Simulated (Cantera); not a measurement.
# Reactions in the system Cs-H-O

Standard-state values (1 bar) from the NASA 1993 polynomials, evaluated with Cantera. Values are per mole of reaction as written; species without (g) are pure solids or liquids, kept so even where they would boil at 1 bar.

2 CsOH → 2 Cs + H2(g) + 2 O(g)

| T (K) | ΔH° (kJ) | ΔS° (J/K) | ΔG° (kJ) | log10 K | condensed phases |
|---|---|---|---|---|---|
| 475 | 1331.4 | 428.6 | 1127.8 | -124.02 | CsOH(s), Cs(l) |
| 525 | 1317.7 | 400.8 | 1107.2 | -110.16 | CsOH(s), Cs(l) |
| 575 | 1315.9 | 397.6 | 1087.3 | -98.77 | CsOH(s), Cs(l) |
| 625 | 1305.2 | 379.4 | 1068.1 | -89.26 | CsOH(l), Cs(l) |
| 675 | 1303.5 | 376.9 | 1049.2 | -81.19 | CsOH(l), Cs(l) |
| 725 | 1301.9 | 374.5 | 1030.4 | -74.23 | CsOH(l), Cs(l) |
| 775 | 1300.2 | 372.3 | 1011.7 | -68.19 | CsOH(l), Cs(l) |
| 825 | 1298.5 | 370.2 | 993.1 | -62.88 | CsOH(l), Cs(l) |
| 875 | 1296.9 | 368.2 | 974.7 | -58.18 | CsOH(l), Cs(l) |

2 CsOH → 2 Cs + H2O2(g)

```csv
T (K),ΔH° (kJ),ΔS° (J/K),ΔG° (kJ),log10 K,condensed phases
475,692.0,197.8,598.1,-65.77,"CsOH(s), Cs(l)"
525,677.2,167.9,589.1,-58.61,"CsOH(s), Cs(l)"
575,674.5,162.9,580.8,-52.76,"CsOH(s), Cs(l)"
625,662.9,143.2,573.4,-47.92,"CsOH(l), Cs(l)"
675,660.4,139.4,566.3,-43.82,"CsOH(l), Cs(l)"
725,658.0,135.9,559.4,-40.30,"CsOH(l), Cs(l)"
775,655.6,132.8,552.7,-37.25,"CsOH(l), Cs(l)"
825,653.3,129.9,546.1,-34.58,"CsOH(l), Cs(l)"
875,651.0,127.2,539.7,-32.22,"CsOH(l), Cs(l)"
```
